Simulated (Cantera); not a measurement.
Cantera with NASA thermochemical tables; ideal gases at 1 bar, condensed phases pure. Values are per mole of reaction as written; species without (g) are pure solids or liquids, kept so even where they would boil at 1 bar. VN, VO: taken at fixed stoichiometry.

Between 300 and 1650 K, where is each reaction favourable under standard conditions?
- N2O(g) + V2O3 + 2 H2(g) → 4 OH(g) + 2 VN
- 2 OH(g) + 2 VO → H2O(g) + V2O3
- NO(g) + V → O(g) + VN


- N2O(g) + V2O3 + 2 H2(g) → 4 OH(g) + 2 VN: ΔG° is 791 kJ at 300 K and 507 kJ at 1650 K; it stays positive (K < 1). ΔH° is 830 kJ and ΔS° 196 J/K at 1650 K.
- 2 OH(g) + 2 VO → H2O(g) + V2O3: ΔG° is -628 kJ at 300 K and -407 kJ at 1650 K; it stays negative (K > 1). ΔH° is -680 kJ and ΔS° -166 J/K at 1650 K.
- NO(g) + V → O(g) + VN: ΔG° is -47 kJ at 300 K and -5 kJ at 1650 K; it stays negative (K > 1). ΔH° is -46 kJ and ΔS° -25 J/K at 1650 K.
